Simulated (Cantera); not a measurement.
What does this Cantera script print?

```python
import numpy as np
import cantera as ct

gas_names = """
    C CCL CCL2 CCL3 CCL4 CH CHCL CHCL3 CH2 CH2CL2 CH3 CH3CL CH4 C2 C2CL2 C2CL4 C2CL6 C2H C2HCL
    C2H2,acetylene C2H2,vinylidene C2H3,vinyl C2H4 C2H5 C2H6 C3 C3H3,propargyl C3H4,allene C3H4,propyne
    C3H4,cyclo- C3H5,allyl C3H6,propylene C3H6,cyclo- C3H7,n-propyl C3H7,i-propyl C3H8 C4 C4H2
    C4H4,1,3-cyclo- C4H6,butadiene C4H6,2-butyne C4H6,cyclo- C4H8,1-butene C4H8,cis2-buten
    C4H8,tr2-butene C4H8,isobutene C4H8,cyclo- C4H9,n-butyl C4H9,i-butyl C4H9,s-butyl C4H9,t-butyl
    C4H10,isobutane C4H10,n-butane C5 C5H6,1,3cyclo- C5H8,cyclo- C5H10,1-pentene C5H10,cyclo-
    C5H11,pentyl C5H11,t-pentyl C5H12,n-pentane C5H12,i-pentane CH3C(CH3)2CH3 C6H2 C6H5,phenyl C6H6
    C6H10,cyclo- C6H12,1-hexene C6H12,cyclo- C6H13,n-hexyl C7H7,benzyl C7H8 C7H14,1-heptene
    C7H15,n-heptyl C7H16,n-heptane C8H8,styrene C8H10,ethylbenz C8H16,1-octene C8H17,n-octyl
    C8H18,isooctane C8H18,n-octane C9H19,n-nonyl C10H8,naphthale C10H21,n-decyl C12H9,o-bipheny
    C12H10,bipheny CL CL2 H HCL H2 Si SiC SiC2 SiC4H12 SiCL SiCL2 SiCL3 SiCL4 SiH SiHCL3 SiH2 SiH2CL2
    SiH3 SiH3CL SiH4 Si2 Si2C Si3
""".split()
cond_names = """
    C(gr) C6H6(L) C7H8(L) C8H18(L),n-octa Si(cr) Si(L) SiC(b)
""".split()


def load(file, names, dense=False):
    # The tables refer to 1 bar. Condensed volumes are neglected.
    table = {s.name: s for s in ct.Species.list_from_file(file)}
    out = []
    for n in names:
        d = dict(table[n].input_data)
        d["thermo"] = dict(d["thermo"], **{"reference-pressure": 1e5})
        if dense:
            d["equation-of-state"] = {"model": "constant-volume", "density": "1e6 g/cm^3"}
        out.append(ct.Species.from_dict(d))
    return out


gas = ct.Solution(thermo="ideal-gas", species=load("nasa_gas.yaml", gas_names))
cond = {s.name: ct.Solution(thermo="fixed-stoichiometry", species=[s], name=s.name)
        for s in load("nasa_condensed.yaml", cond_names, dense=True)}
atoms = {
    'CH3SiH3': {'C': 1, 'H': 6, 'Si': 1},
    'HCl': {'H': 1, 'CL': 1},
    'H2': {'H': 2},
}
top_T = {'C(gr)': 4500, 'SiC(b)': 3050}  # K; cautious upper limits of use, not melting points


def equilibrate(T, P, feed):
    n = {}
    for name, mol in feed.items():
        for a, k in atoms[name].items():
            n[a] = n.get(a, 0.0) + k * mol
    gas.TPX = T, P, n
    mass = sum(n.values()) * gas.mean_molecular_weight
    gas.equilibrate("TP")
    valid = [c for c in cond.values() if c.min_temp <= T <= top_T.get(c.name, c.max_temp)]
    mix = ct.Mixture([(gas, mass / gas.mean_molecular_weight)] + [(c, 0.0) for c in valid])
    mix.T, mix.P = T, P
    mix.equilibrate("TP", solver="vcs", rtol=1e-11, max_steps=5000)
    return mix


results = []
feed = {'CH3SiH3': 1, 'HCl': 0.057, 'H2': 830}  # mol
T = 1425  # K
for P in [100, 320, 1000, 3200, 10000, 32000, 100000]:
    mix = equilibrate(T, P, feed)
    results.append((T, P, feed, dict(zip(mix.species_names, mix.species_moles))))

top = {s: max(r[3][s] / sum(r[3][g] for g in gas_names) for r in results) for s in gas_names}
cols = sorted((s for s in top if top[s] > 0.0001), key=lambda s: -top[s])[:6]
seen = [c for c in cond_names if any(r[3].get(c, 0) > 1e-12 for r in results)]
print("log10 of partial pressures in bar; condensed amounts in mol")
print(f"{'P/Pa':>10s}" + "".join(f"{s[:9]:>10s}" for s in cols + seen))
for T, P, feed, n in results:
    ng = sum(n[g] for g in gas_names)
    print(f"{P:10.4g}" + "".join(f"{np.log10(max(n[s] / ng * P / 1e5, 1e-99)):10.3f}" for s in cols)
          + "".join(f"{n.get(c, 0):10.4g}" for c in seen))
```

Output:

```
log10 of partial pressures in bar; condensed amounts in mol
      P/Pa        H2         H    Si(cr)    SiC(b)
       100    -3.000    -6.666         0    0.9998
       320    -2.495    -6.414         0    0.9998
      1000    -2.000    -6.166         0    0.9997
      3200    -1.495    -5.914         0    0.9994
     1e+04    -1.000    -5.666  0.001102    0.9983
   3.2e+04    -0.495    -5.414  0.004637    0.9946
     1e+05    -0.000    -5.166   0.01551    0.9832
```

These are equilibrium values from Cantera (NASA tables, ideal gas, pure condensed phases), not measurements of a reactor. The feed counts by its element totals alone. Mutual solubility and eutectic melting of coexisting phases are not modelled.
